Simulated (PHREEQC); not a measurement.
0.055 g of hydrous ferric oxide (600 m²/g; 0.2 weak and 0.005 strong sites per Fe, Dzombak-Morel constants, diffuse double layer) in 1 kg of water with 0.005 mol/kgw of an inert sodium salt, at 25 °C; the pH is set by adding NaOH or the inert anion's acid. Oxygen alone is held at its pressure in air (log pO2 = -0.68). No CO2 enters from the air. Nothing may precipitate in this run.

Base run: PHREEQC, ion-association model, wateq4f.dat. Each further column changes one thing. The table gives surface charge σ (C/m²).

```csv
pH,base,background salt from 0.005 to 0.0005 mol/kgw,oxide from 0.055 to 0.28 g/kgw,6e-05 mol/kgw NaAsO2 added
4,0.182,…,0.184,…
4.5,0.131,0.061,0.132,0.103
5,0.090,0.038,0.091,0.074
6,0.038,0.014,0.038,0.033
6.5,0.023,0.008,0.023,0.021
7,0.013,0.004,0.013,0.012
7.5,0.006,0.002,0.006,0.006
8,0.001,0.000,0.001,0.001
9,-0.009,-0.003,-0.009,-0.009
9.5,-0.018,…,-0.018,-0.017
10,-0.030,-0.012,-0.030,-0.029
```

### Question
What belongs in the gaps?

### Answer

- 4, background salt from 0.005 to 0.0005 mol/kgw: 0.097
- 4, 6e-05 mol/kgw NaAsO2 added: 0.139
- 9.5, background salt from 0.005 to 0.0005 mol/kgw: -0.006
